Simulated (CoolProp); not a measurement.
A single-stage vapour-compression cycle with the fluid: evaporating at 230.15 K (dew point), condensing at 259.15 K (bubble point), superheat 10 K, subcooling 5 K, compressor efficiency 0.85, no pressure losses. The same conditions are run with several fluids, on thermodynamics alone (safety and materials aside).

Computed with CoolProp (reference Helmholtz-energy equation of state of each fluid (1-butene: Lemmon 2005; R125: Lemmon 2005; R22: Kamei 1995; R143a: Lemmon and Jacobsen 2000; ethylene: Smukala 2000; R124: de Vries 1995)).

```tsv
fluid	cooling COP	pressure ratio	discharge temperature (K)	refrigerating effect (kJ/kg)	volumetric capacity (kJ/m³)
1-butene	6.28	4.01	286.3	388	205
R125	6.13	3.25	276.7	141	1140
R22	6.11	3.36	300.5	215	874
R143a	6.14	3.17	283.0	199	1090
ethylene	5.23	2.22	294.8	312	6980
R124	6.27	4.16	280.2	161	250
```
